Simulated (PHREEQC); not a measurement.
PHREEQC input (ion-association model, wateq4f.dat):

```
SOLUTION 1
  temp 90
  units mmol/kgw
  pH 7 charge
  Cs 10
  C(4) 12
  Na 24
END
```

Output (species under 1e-08 mol/kgw left out):

```
Initial solution 1.

-----------------------------Solution composition------------------------------

	Elements           Molality       Moles

	C(4)              1.200e-02   1.200e-02
	Cs                1.000e-02   1.000e-02
	Na                2.400e-02   2.400e-02

----------------------------Description of solution----------------------------

                                       pH  =  10.392      Charge balance
                                       pe  =   4.000
                        Activity of water  =   0.999
                 Ionic strength (mol/kgw)  =   2.987e-02
                       Mass of water (kg)  =   1.000e+00
                 Total alkalinity (eq/kg)  =   3.400e-02
                       Total CO2 (mol/kg)  =   1.200e-02
                       Temperature (°C)  =  90.00
                  Electrical balance (eq)  =  -6.956e-16
 Percent error, 100*(Cat-|An|)/(Cat+|An|)  =  -0.00
                               Iterations  =   8
                                  Total H  = 1.110246e+02
                                  Total O  = 5.555332e+01

----------------------------Distribution of species----------------------------

                                               Log       Log       Log    mole V
   Species          Molality    Activity  Molality  Activity     Gamma  cm³/mol

   OH-             1.111e-02   9.157e-03    -1.954    -2.038    -0.084     (0)
   H2O             5.551e+01   9.992e-01     1.744    -0.000     0.000     18.66
C(4)          1.200e-02
   NaCO3-          7.508e-03   6.292e-03    -2.124    -2.201    -0.077     (0)
   CO3-2           3.384e-03   1.669e-03    -2.471    -2.778    -0.307     (0)
   HCO3-           1.101e-03   9.224e-04    -2.958    -3.035    -0.077     (0)
   NaHCO3          7.069e-06   7.118e-06    -5.151    -5.148     0.003     (0)
   CO2             8.869e-08   8.930e-08    -7.052    -7.049     0.003     (0)
Cs            1.000e-02
   Cs+             1.000e-02   8.299e-03    -2.000    -2.081    -0.081     (0)
Na            2.400e-02
   Na+             1.648e-02   1.372e-02    -1.783    -1.863    -0.080     (0)
   NaCO3-          7.508e-03   6.292e-03    -2.124    -2.201    -0.077     (0)
   NaHCO3          7.069e-06   7.118e-06    -5.151    -5.148     0.003     (0)

------------------------------Saturation indices-------------------------------

  Phase               SI** log IAP   log K(363 K,   1 atm)

  CO2(g)           -5.11     -7.05   -1.94  CO2
  H2(g)           -28.78    -32.17   -3.38  H2
  H2O(g)           -0.13     -0.00    0.13  H2O
  Nahcolite        -4.84     -4.90   -0.06  NaHCO3
  Natron           -7.26     -6.51    0.75  Na2CO3:10H2O
  O2(g)            -7.71    -10.83   -3.11  O2
  Thermonatrite    -6.26     -6.50   -0.24  Na2CO3:H2O
  Trona            -8.24    -11.40   -3.16  NaHCO3:Na2CO3:2H2O

**For a gas, SI = log10(fugacity). Fugacity = pressure * phi / 1 atm.
  For ideal gases, phi = 1.
```

Precipitation was switched off in this run. Complexes and solids missing from the database can't appear. Away from 25 °C the constants follow the database's enthalpies or fits; those with neither stay at their 25 °C values. Rows of some solids may be left out of the saturation table. The pe isn't typed and stays at its default of 4, so the indices of metals, sulfur and redox gases mean little. Solids whose constants lack an enthalpy keep their 25 °C log K in the table.
